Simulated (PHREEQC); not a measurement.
PHREEQC input (acid-base model without metal-ligand complexes, phreeqc.dat):

```
SOLUTION 1
  temp 68
  units mmol/kgw
  pH 7 charge
  S(6) 1.1
  Mn(2) 1.1
  Cl 85
  Ca 31
  Na 23
END
```

Output (species under 1e-08 mol/kgw left out):

```
Initial solution 1.

-----------------------------Solution composition------------------------------

	Elements           Molality       Moles

	Ca                3.100e-02   3.100e-02
	Cl                8.500e-02   8.500e-02
	Mn(2)             1.100e-03   1.100e-03
	Na                2.300e-02   2.300e-02
	S(6)              1.100e-03   1.100e-03

----------------------------Description of solution----------------------------

                                       pH  =   6.227      Charge balance
                                       pe  =   4.000
    Specific Conductance (µS/cm,  68°C)  = 18844
                        Density (g/cm³)  =   0.98276
                               Volume (L)  =   1.02258
                        Activity of water  =   0.998
                 Ionic strength (mol/kgw)  =   1.204e-01
                       Mass of water (kg)  =   1.000e+00
                 Total alkalinity (eq/kg)  =   6.404e-15
                       Temperature (°C)  =  68.00
                  Electrical balance (eq)  =   9.154e-13
 Percent error, 100*(Cat-|An|)/(Cat+|An|)  =   0.00
                               Iterations  =   4
                                  Total H  = 1.110124e+02
                                  Total O  = 5.551062e+01

----------------------------Distribution of species----------------------------

                                               Log       Log       Log    mole V
   Species          Molality    Activity  Molality  Activity     Gamma  cm³/mol

   H+              7.361e-07   5.927e-07    -6.133    -6.227    -0.094      0.00
   OH-             3.376e-07   2.463e-07    -6.472    -6.609    -0.137     -3.59
   H2O             5.551e+01   9.976e-01     1.744    -0.001     0.000     18.40
Ca            3.100e-02
   Ca+2            3.100e-02   1.057e-02    -1.509    -1.976    -0.467    -17.44
Cl            8.500e-02
   Cl-             8.500e-02   6.252e-02    -1.071    -1.204    -0.133     18.26
Mn(2)         1.100e-03
   Mn+2            1.100e-03   3.868e-04    -2.959    -3.413    -0.454    -18.32
   MnOH+           4.739e-07   3.580e-07    -6.324    -6.446    -0.122     (0)
Na            2.300e-02
   Na+             2.300e-02   1.742e-02    -1.638    -1.759    -0.121      0.28
S(6)          1.100e-03
   SO4-2           1.100e-03   3.543e-04    -2.959    -3.451    -0.492     17.52
   HSO4-           7.930e-08   5.973e-08    -7.101    -7.224    -0.123     41.81

------------------------------Saturation indices-------------------------------

  Phase               SI** log IAP   log K(341 K,   1 atm)

  Gypsum           -0.74     -5.43   -4.69  CaSO4:2H2O
  H2(g)           -20.63    -23.77   -3.14  H2
  H2O(g)           -0.55     -0.00    0.55  H2O
  Halite           -4.56     -2.96    1.60  NaCl
  Hausmannite      -4.16     47.58   51.73  Mn3O4
  Manganite        -6.07     19.27   25.34  MnOOH
  O2(g)           -29.64    -32.72   -3.08  O2
  Pyrochroite      -6.16      9.04   15.20  Mn(OH)2
  Pyrolusite       -5.87     29.49   35.36  MnO2:H2O

**For a gas, SI = log10(fugacity). Fugacity = pressure * phi / 1 atm.
  For ideal gases, phi = 1.
```

This is a speciation only: nothing precipitates in the calculation. Constants without temperature data keep their 25 °C values here. Rows of some solids may be left out of the saturation table. The pe isn't typed and stays at its default of 4, so the indices of metals, sulfur and redox gases mean little. Solids whose constants lack an enthalpy keep their 25 °C log K in the table.
